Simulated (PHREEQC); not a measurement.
PHREEQC input (ion-association model, phreeqc.dat):

```
SOLUTION 1
  temp 20
  units mmol/kgw
  pH 7 charge
  Cl 24
  Mg 21
  P 0.053
  Na 0.106
  S(6) 9
  C(4) 1 CO2(g) -3.4
END
```

Output:

```
Initial solution 1.

-----------------------------Solution composition------------------------------

	Elements           Molality       Moles

	C(4)              4.252e-05   4.252e-05  Equilibrium with CO2(g)
	Cl                2.400e-02   2.400e-02
	Mg                2.100e-02   2.100e-02
	Na                1.060e-04   1.060e-04
	P                 5.300e-05   5.300e-05
	S(6)              9.000e-03   9.000e-03

----------------------------Description of solution----------------------------

                                       pH  =   6.498      Charge balance
                                       pe  =   4.000
    Specific Conductance (µS/cm,  20°C)  = 3175
                        Density (g/cm³)  =   1.00026
                               Volume (L)  =   1.00197
                        Activity of water  =   0.999
                 Ionic strength (mol/kgw)  =   5.678e-02
                       Mass of water (kg)  =   1.000e+00
                 Total alkalinity (eq/kg)  =   5.300e-05
                       Total CO2 (mol/kg)  =   4.252e-05
                       Temperature (°C)  =  20.00
                  Electrical balance (eq)  =  -8.795e-16
 Percent error, 100*(Cat-|An|)/(Cat+|An|)  =  -0.00
                               Iterations  =   9
                                  Total H  = 1.110125e+02
                                  Total O  = 5.554254e+01

----------------------------Distribution of species----------------------------

                                               Log       Log       Log    mole V
   Species          Molality    Activity  Molality  Activity     Gamma  cm³/mol

   H+              3.736e-07   3.174e-07    -6.428    -6.498    -0.071      0.00
   OH-             2.680e-08   2.155e-08    -7.572    -7.667    -0.095     -4.08
   H2O             5.551e+01   9.991e-01     1.744    -0.000     0.000     18.05
C(4)          4.252e-05
   HCO3-           2.477e-05   2.037e-05    -4.606    -4.691    -0.085     24.60
   CO2             1.539e-05   1.559e-05    -4.813    -4.807     0.006     34.19
   MgHCO3+         2.340e-06   1.894e-06    -5.631    -5.723    -0.092      5.46
   MgCO3           1.911e-08   1.936e-08    -7.719    -7.713     0.006    -17.08
   CO3-2           5.902e-09   2.704e-09    -8.229    -8.568    -0.339     -4.95
   NaHCO3          9.991e-10   1.012e-09    -9.000    -8.995     0.006      1.80
   NaCO3-          4.102e-12   3.344e-12   -11.387   -11.476    -0.089     -1.10
   (CO2)2          3.716e-12   3.765e-12   -11.430   -11.424     0.006     68.37
Cl            2.400e-02
   Cl-             2.400e-02   1.938e-02    -1.620    -1.713    -0.093     18.09
H(0)          1.481e-24
   H2              7.404e-25   7.502e-25   -24.131   -24.125     0.006     28.61
Mg            2.100e-02
   Mg+2            1.716e-02   8.102e-03    -1.766    -2.091    -0.326    -21.12
   MgSO4           3.816e-03   3.866e-03    -2.418    -2.413     0.006      5.63
   MgHPO4          1.834e-05   1.858e-05    -4.737    -4.731     0.006     (0)
   MgH2PO4+        5.206e-06   4.283e-06    -5.284    -5.368    -0.085     (0)
   MgHCO3+         2.340e-06   1.894e-06    -5.631    -5.723    -0.092      5.46
   MgPO4-          1.526e-07   1.255e-07    -6.816    -6.901    -0.085     (0)
   MgOH+           7.033e-08   5.851e-08    -7.153    -7.233    -0.080     (0)
   MgCO3           1.911e-08   1.936e-08    -7.719    -7.713     0.006    -17.08
Na            1.060e-04
   Na+             1.048e-04   8.585e-05    -3.980    -4.066    -0.087     -1.47
   NaSO4-          1.175e-06   9.667e-07    -5.930    -6.015    -0.085     15.68
   NaHCO3          9.991e-10   1.012e-09    -9.000    -8.995     0.006      1.80
   NaHPO4-         6.921e-10   5.693e-10    -9.160    -9.245    -0.085     37.44
   NaCO3-          4.102e-12   3.344e-12   -11.387   -11.476    -0.089     -1.10
   NaOH            1.826e-22   1.850e-22   -21.739   -21.733     0.006     (0)
O(0)          0.000e+00
   O2              0.000e+00   0.000e+00   -45.778   -45.772     0.006     29.98
P             5.300e-05
   H2PO4-          2.175e-05   1.789e-05    -4.663    -4.747    -0.085     33.56
   MgHPO4          1.834e-05   1.858e-05    -4.737    -4.731     0.006     (0)
   HPO4-2          7.557e-06   3.401e-06    -5.122    -5.468    -0.347      7.60
   MgH2PO4+        5.206e-06   4.283e-06    -5.284    -5.368    -0.085     (0)
   MgPO4-          1.526e-07   1.255e-07    -6.816    -6.901    -0.085     (0)
   H3PO4           7.766e-10   7.868e-10    -9.110    -9.104     0.006     47.12
   NaHPO4-         6.921e-10   5.693e-10    -9.160    -9.245    -0.085     37.44
   PO4-3           2.927e-11   4.365e-12   -10.534   -11.360    -0.826    -21.19
S(6)          9.000e-03
   SO4-2           5.183e-03   2.321e-03    -2.285    -2.634    -0.349     14.54
   MgSO4           3.816e-03   3.866e-03    -2.418    -2.413     0.006      5.63
   NaSO4-          1.175e-06   9.667e-07    -5.930    -6.015    -0.085     15.68
   HSO4-           7.893e-08   6.435e-08    -7.103    -7.191    -0.089     40.09

------------------------------Saturation indices-------------------------------

  Phase               SI** log IAP   log K(293 K,   1 atm)

  CO2(g)           -3.40     -4.81   -1.41  CO2	 Pressure   0.0 atm, phi 1.000
  H2(g)           -21.04    -24.12   -3.09  H2
  H2O(g)           -1.63     -0.00    1.63  H2O
  Halite           -7.34     -5.78    1.57  NaCl
  O2(g)           -42.92    -45.77   -2.85  O2

**For a gas, SI = log10(fugacity). Fugacity = pressure * phi / 1 atm.
  For ideal gases, phi = 1.
```

Precipitation was switched off in this run. Rows of some solids may be left out of the saturation table. The pe isn't typed and stays at its default of 4, so the indices of metals, sulfur and redox gases mean little.
